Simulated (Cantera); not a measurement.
## Equilibrium for halide evaporation, hydrolysis and transport: SrF2 + H2

Feed: 1 mol SrF2, 14 mol H2, at 65.0 Pa.

Cantera equilibrium calculation (NASA polynomials, part measured and part estimated; ideal gas, pure solids and liquids). Candidate condensed phases: Sr, SrF2; 14 gas species. Kinetics and transport are ignored.

```csv
T (K),x H2,x SrF2,x HF,x SrF,x H,x Sr,n SrF2(s)
1275,1.000,7.65e-6,5.81e-5,2.20e-5,2.89e-5,1.80e-5,0.999
1325,1.000,3.46e-5,0.000158,7.30e-5,6.41e-5,4.25e-5,0.998
1375,0.999,0.000139,0.000402,0.000218,0.000134,9.18e-5,0.994
1425,0.997,0.000501,0.000962,0.000594,0.000267,0.000184,0.982
1475,0.994,0.00164,0.00218,0.00149,0.000507,0.000344,0.951
1525,0.985,0.00489,0.00467,0.00346,0.000921,0.000608,0.873
1575,0.967,0.0135,0.00954,0.00751,0.00160,0.00102,0.683
1625,0.927,0.0347,0.0185,0.0153,0.00266,0.00161,0.230
1675,0.905,0.0426,0.0254,0.0207,0.00433,0.00236,0
1725,0.898,0.0386,0.0301,0.0235,0.00690,0.00330,0
1775,0.889,0.0345,0.0352,0.0262,0.0107,0.00450,0
1825,0.879,0.0303,0.0404,0.0285,0.0162,0.00596,0
```
x: gas mole fraction; n: condensed amount in mol.

From 1275 K to 1625 K the condensed part is SrF2(s). From 1675 K to 1825 K nothing is condensed. The main Sr-bearing gas is SrF at 1275 K and SrF2 at 1825 K.
